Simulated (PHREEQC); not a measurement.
PHREEQC input (ion-association model, wateq4f.dat):

```
SOLUTION 1
  temp 40
  units mmol/kgw
  pH 7 charge
  S(6) 3.5
  Ag 7
  Cl 0.0052
  Pb 0.0026
END
```

Output (species under 1e-12 mol/kgw left out):

```
Initial solution 1.

-----------------------------Solution composition------------------------------

	Elements           Molality       Moles

	Ag                7.000e-03   7.000e-03
	Cl                5.200e-06   5.200e-06
	Pb                2.600e-06   2.600e-06
	S(6)              3.500e-03   3.500e-03

----------------------------Description of solution----------------------------

                                       pH  =   6.695      Charge balance
                                       pe  =   4.000
                        Activity of water  =   1.000
                 Ionic strength (mol/kgw)  =   9.878e-03
                       Mass of water (kg)  =   1.000e+00
                 Total alkalinity (eq/kg)  =   1.644e-18
                       Temperature (°C)  =  40.00
                  Electrical balance (eq)  =  -1.735e-18
 Percent error, 100*(Cat-|An|)/(Cat+|An|)  =  -0.00
                               Iterations  =   4
                                  Total H  = 1.110124e+02
                                  Total O  = 5.552022e+01

----------------------------Distribution of species----------------------------

                                               Log       Log       Log    mole V
   Species          Molality    Activity  Molality  Activity     Gamma  cm³/mol

   H+              2.214e-07   2.019e-07    -6.655    -6.695    -0.040      0.00
   OH-             1.579e-07   1.418e-07    -6.801    -6.848    -0.047     (0)
   H2O             5.551e+01   9.998e-01     1.744    -0.000     0.000     18.16
Ag            7.000e-03
   Ag+             6.685e-03   6.016e-03    -2.175    -2.221    -0.046     (0)
   AgSO4-          3.102e-04   2.792e-04    -3.508    -3.554    -0.046     (0)
   AgCl            4.627e-06   4.638e-06    -5.335    -5.334     0.001     (0)
   AgOH            2.973e-08   2.980e-08    -7.527    -7.526     0.001     (0)
   AgCl2-          2.395e-10   2.155e-10    -9.621    -9.666    -0.046     (0)
Cl            5.200e-06
   AgCl            4.627e-06   4.638e-06    -5.335    -5.334     0.001     (0)
   Cl-             5.724e-07   5.142e-07    -6.242    -6.289    -0.047     (0)
   AgCl2-          2.395e-10   2.155e-10    -9.621    -9.666    -0.046     (0)
   PbCl+           2.971e-11   2.673e-11   -10.527   -10.573    -0.046     (0)
Pb            2.600e-06
   Pb+2            1.398e-06   9.166e-07    -5.855    -6.038    -0.183     (0)
   PbSO4           1.085e-06   1.088e-06    -5.965    -5.964     0.001     (0)
   PbOH+           9.838e-08   8.852e-08    -7.007    -7.053    -0.046     (0)
   Pb(SO4)2-2      1.837e-08   1.204e-08    -7.736    -7.919    -0.183     (0)
   Pb(OH)2         1.702e-10   1.706e-10    -9.769    -9.768     0.001     (0)
   PbCl+           2.971e-11   2.673e-11   -10.527   -10.573    -0.046     (0)
   Pb2OH+3         4.696e-12   1.817e-12   -11.328   -11.741    -0.412     (0)
S(6)          3.500e-03
   SO4-2           3.189e-03   2.110e-03    -2.496    -2.676    -0.179     (0)
   AgSO4-          3.102e-04   2.792e-04    -3.508    -3.554    -0.046     (0)
   PbSO4           1.085e-06   1.088e-06    -5.965    -5.964     0.001     (0)
   HSO4-           6.497e-08   5.852e-08    -7.187    -7.233    -0.045     (0)
   Pb(SO4)2-2      1.837e-08   1.204e-08    -7.736    -7.919    -0.183     (0)

------------------------------Saturation indices-------------------------------

  Phase               SI** log IAP   log K(313 K,   1 atm)

  Ag2O             -3.27      8.95   12.21  Ag2O
  AgMetal           6.40     -6.22  -12.62  Ag
  Anglesite        -1.00     -8.71   -7.71  PbSO4
  Cerargyrite       0.69     -8.51   -9.20  AgCl
  Cotunnite       -14.04    -18.62   -4.57  PbCl2
  H2(g)           -21.39    -24.60   -3.21  H2
  H2O(g)           -1.14     -0.00    1.14  H2O
  Larnakite        -0.86     -1.36   -0.51  PbO:PbSO4
  Litharge         -4.79      7.35   12.14  PbO
  Massicot         -4.97      7.35   12.32  PbO
  Minium          -26.64     43.45   70.08  Pb3O4
  O2(g)           -35.58    -38.57   -2.98  O2
  Pb(OH)2          -0.31      7.35    7.66  Pb(OH)2
  Pb2O(OH)2       -11.50     14.70   26.20  PbO:Pb(OH)2
  Pb2O3           -24.95     36.09   61.04  Pb2O3
  Pb3O2SO4         -3.68      5.99    9.67  PbSO4:2PbO
  Pb4(OH)6SO4      -7.76     13.34   21.10  Pb4(OH)6SO4
  Pb4O3SO4         -7.53     13.34   20.87  PbSO4:3PbO
  PbMetal         -18.32    -14.04    4.28  Pb
  PbO:0.3H2O       -5.63      7.35   12.98  PbO:0.33H2O
  Plattnerite     -18.07     28.74   46.82  PbO2

**For a gas, SI = log10(fugacity). Fugacity = pressure * phi / 1 atm.
  For ideal gases, phi = 1.
```

No solid was allowed to form. Examples of supersaturated solids here: Cerargyrite. Others may be too. Constants without temperature data keep their 25 °C values here. Rows of some solids may be left out of the saturation table. The pe isn't typed and stays at its default of 4, so the indices of metals, sulfur and redox gases mean little. Solids whose constants lack an enthalpy keep their 25 °C log K in the table.
